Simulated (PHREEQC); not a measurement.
Part of a PHREEQC output (ion-association model, phreeqc.dat) (species under 1e-09 mol/kgw left out):

```
Initial solution 1.

-----------------------------Solution composition------------------------------

	Elements           Molality       Moles

	Cl                2.800e-03   2.800e-03
	Na                1.740e-02   1.740e-02
	S(6)              8.700e-03   8.700e-03
	Sr                1.400e-03   1.400e-03

----------------------------Description of solution----------------------------

                                       pH  =   7.067      Charge balance
                                       pe  =   4.000
    Specific Conductance (µS/cm,  25°C)  = 2074
                        Density (g/cm³)  =   0.99835
                               Volume (L)  =   1.00311
                        Activity of water  =   0.999
                 Ionic strength (mol/kgw)  =   2.783e-02
                       Mass of water (kg)  =   1.000e+00
                 Total alkalinity (eq/kg)  =   3.900e-18
                       Temperature (°C)  =  25.00
                  Electrical balance (eq)  =   2.176e-15
 Percent error, 100*(Cat-|An|)/(Cat+|An|)  =   0.00
                               Iterations  =   4
                                  Total H  = 1.110124e+02
                                  Total O  = 5.554102e+01

----------------------------Distribution of species----------------------------

                                               Log       Log       Log    mole V
   Species          Molality    Activity  Molality  Activity     Gamma  cm³/mol

   OH-             1.390e-07   1.180e-07    -6.857    -6.928    -0.071     -3.95
   H+              9.779e-08   8.577e-08    -7.010    -7.067    -0.057      0.00
   H2O             5.551e+01   9.995e-01     1.744    -0.000     0.000     18.07
Cl            2.800e-03
   Cl-             2.800e-03   2.380e-03    -2.553    -2.623    -0.070     18.20
Na            1.740e-02
   Na+             1.704e-02   1.459e-02    -1.769    -1.836    -0.067     -1.29
   NaSO4-          3.625e-04   3.116e-04    -3.441    -3.506    -0.066     14.93
S(6)          8.700e-03
   SO4-2           7.901e-03   4.260e-03    -2.102    -2.371    -0.268     15.02
   SrSO4           4.363e-04   4.391e-04    -3.360    -3.357     0.003     24.24
   NaSO4-          3.625e-04   3.116e-04    -3.441    -3.506    -0.066     14.93
   HSO4-           4.161e-08   3.552e-08    -7.381    -7.449    -0.069     40.40
Sr            1.400e-03
   Sr+2            9.637e-04   5.286e-04    -3.016    -3.277    -0.261    -17.41
   SrSO4           4.363e-04   4.391e-04    -3.360    -3.357     0.003     24.24

------------------------------Saturation indices-------------------------------

  Phase               SI** log IAP   log K(298 K,   1 atm)

  Celestite         1.01     -5.65   -6.66  SrSO4
  H2(g)           -22.18    -25.28   -3.10  H2
  H2O(g)           -1.50     -0.00    1.50  H2O
  Halite           -6.03     -4.46    1.57  NaCl
  O2(g)           -38.92    -41.81   -2.89  O2

**For a gas, SI = log10(fugacity). Fugacity = pressure * phi / 1 atm.
  For ideal gases, phi = 1.
```

Question: What share of the Sr does its main species hold, and what mean charge does dissolved Sr carry?

Answer: Sr+2 holds 69 % of the Sr; over all its species the charge per Sr is 1.38.

Precipitation was switched off in this run. Saturation is exceeded, for instance for Celestite; the values hold only as long as no solid forms. Rows of some solids may be left out of the saturation table. The pe isn't typed and stays at its default of 4, so the indices of metals, sulfur and redox gases mean little.
